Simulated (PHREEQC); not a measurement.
Part of a PHREEQC output (ion-association model, phreeqc.dat) (species under 1e-09 mol/kgw left out):

```
Initial solution 1.

-----------------------------Solution composition------------------------------

	Elements           Molality       Moles

	Cl                1.606e-01   1.606e-01
	Cu(2)             7.900e-02   7.900e-02
	Fe(3)             8.700e-04   8.700e-04

----------------------------Description of solution----------------------------

                                       pH  =   3.233      Charge balance
                                       pe  =   4.000
    Specific Conductance (µS/cm,  25°C)  = 13858
                        Density (g/cm³)  =   1.00677
                               Volume (L)  =   1.00398
                        Activity of water  =   0.996
                 Ionic strength (mol/kgw)  =   2.217e-01
                       Mass of water (kg)  =   1.000e+00
                 Total alkalinity (eq/kg)  =  -1.740e-03
                       Temperature (°C)  =  25.00
                  Electrical balance (eq)  =   2.210e-12
 Percent error, 100*(Cat-|An|)/(Cat+|An|)  =   0.00
                               Iterations  =  10
                                  Total H  = 1.110139e+02
                                  Total O  = 5.550695e+01

----------------------------Distribution of species----------------------------

                                               Log       Log       Log    mole V
   Species          Molality    Activity  Molality  Activity     Gamma  cm³/mol

   H+              7.376e-04   5.854e-04    -3.132    -3.233    -0.100      0.00
   H2O             5.551e+01   9.961e-01     1.744    -0.002     0.000     18.07
Cl            1.606e-01
   Cl-             1.508e-01   1.068e-01    -0.822    -0.972    -0.150     18.48
   CuCl+           8.949e-03   6.359e-03    -2.048    -2.197    -0.148      1.18
   CuCl2           3.464e-04   3.646e-04    -3.460    -3.438     0.022     31.02
   FeCl+2          1.236e-04   3.552e-05    -3.908    -4.450    -0.542     (0)
   FeCl2+          2.313e-05   1.693e-05    -4.636    -4.771    -0.135     (0)
   CuCl3-          1.943e-07   1.381e-07    -6.711    -6.860    -0.148     (0)
   FeCl3           1.718e-07   1.808e-07    -6.765    -6.743     0.022     (0)
Cu(2)         7.900e-02
   Cu+2            6.970e-02   2.213e-02    -1.157    -1.655    -0.498    -25.73
   CuCl+           8.949e-03   6.359e-03    -2.048    -2.197    -0.148      1.18
   CuCl2           3.464e-04   3.646e-04    -3.460    -3.438     0.022     31.02
   CuOH+           5.300e-07   3.766e-07    -6.276    -6.424    -0.148     (0)
   Cu2(OH)2+2      2.043e-07   6.206e-08    -6.690    -7.207    -0.517     (0)
   CuCl3-          1.943e-07   1.381e-07    -6.711    -6.860    -0.148     (0)
   Cu(OH)2         1.272e-09   1.339e-09    -8.895    -8.873     0.022     (0)
Fe(3)         8.700e-04
   FeOH+2          4.213e-04   1.210e-04    -3.375    -3.917    -0.542     (0)
   FeCl+2          1.236e-04   3.552e-05    -3.908    -4.450    -0.542     (0)
   Fe(OH)2+        9.217e-05   6.819e-05    -4.035    -4.166    -0.131     (0)
   Fe+3            8.822e-05   1.102e-05    -4.054    -4.958    -0.904     (0)
   Fe2(OH)2+4      4.627e-05   3.943e-07    -4.335    -6.404    -2.070     (0)
   FeCl2+          2.313e-05   1.693e-05    -4.636    -4.771    -0.135     (0)
   Fe3(OH)4+5      9.620e-06   5.617e-09    -5.017    -8.250    -3.234     (0)
   FeCl3           1.718e-07   1.808e-07    -6.765    -6.743     0.022     (0)
   Fe(OH)3         1.420e-08   1.495e-08    -7.848    -7.825     0.022     (0)

------------------------------Saturation indices-------------------------------

  Phase               SI** log IAP   log K(298 K,   1 atm)

  Fe(OH)3(a)       -0.16      4.73    4.89  Fe(OH)3
  Goethite          5.74      4.74   -1.00  FeOOH
  H2(g)           -14.51    -17.62   -3.10  H2
  H2O(g)           -1.50     -0.00    1.50  H2O
  Hematite         13.48      9.47   -4.01  Fe2O3
  O2(g)           -54.26    -57.15   -2.89  O2

**For a gas, SI = log10(fugacity). Fugacity = pressure * phi / 1 atm.
  For ideal gases, phi = 1.
```

Question: What share of the Cl does its main species hold, and what mean charge does dissolved Cl carry?

Answer: Cl- holds 94 % of the Cl; over all its species the charge per Cl is -0.88.

No solid was allowed to form. Saturation is exceeded, for instance for Hematite (slow to form), Goethite (slow to form); the values hold only as long as no solid forms. Rows of some solids may be left out of the saturation table. The pe isn't typed and stays at its default of 4, so the indices of metals, sulfur and redox gases mean little. The printed conductance leaves out ions that have no diffusion coefficient in the database.
